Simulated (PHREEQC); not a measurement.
PHREEQC input (ion-association model, wateq4f.dat):

```
SOLUTION 1
  temp 25
  units mol/kgw
  pH 7 charge
  Br 0.126
  Ba 0.063
END
```

Output (species under 1e-10 mol/kgw left out):

```
Initial solution 1.

-----------------------------Solution composition------------------------------

	Elements           Molality       Moles

	Ba                6.300e-02   6.300e-02
	Br                1.260e-01   1.260e-01

----------------------------Description of solution----------------------------

                                       pH  =   6.962      Charge balance
                                       pe  =   4.000
                        Activity of water  =   0.997
                 Ionic strength (mol/kgw)  =   1.890e-01
                       Mass of water (kg)  =   1.000e+00
                 Total alkalinity (eq/kg)  =  -7.733e-19
                       Temperature (°C)  =  25.00
                  Electrical balance (eq)  =  -9.408e-15
 Percent error, 100*(Cat-|An|)/(Cat+|An|)  =  -0.00
                               Iterations  =   4
                                  Total H  = 1.110124e+02
                                  Total O  = 5.550622e+01

----------------------------Distribution of species----------------------------

                                               Log       Log       Log    mole V
   Species          Molality    Activity  Molality  Activity     Gamma  cm³/mol

   H+              1.365e-07   1.091e-07    -6.865    -6.962    -0.097      0.00
   OH-             1.285e-07   9.142e-08    -6.891    -7.039    -0.148     (0)
   H2O             5.551e+01   9.968e-01     1.744    -0.001     0.000     18.07
Ba            6.300e-02
   Ba+2            6.300e-02   1.914e-02    -1.201    -1.718    -0.517     (0)
   BaOH+           7.977e-09   5.922e-09    -8.098    -8.228    -0.129     (0)
Br            1.260e-01
   Br-             1.260e-01   9.435e-02    -0.900    -1.025    -0.126     (0)

------------------------------Saturation indices-------------------------------

  Phase               SI** log IAP   log K(298 K,   1 atm)

  H2(g)           -21.92    -25.07   -3.15  H2
  H2O(g)           -1.51     -0.00    1.51  H2O
  O2(g)           -39.34    -42.23   -2.89  O2

**For a gas, SI = log10(fugacity). Fugacity = pressure * phi / 1 atm.
  For ideal gases, phi = 1.
```

No solid was allowed to form. Complexes and solids missing from the database can't appear. Rows of some solids may be left out of the saturation table. The pe isn't typed and stays at its default of 4, so the indices of metals, sulfur and redox gases mean little.
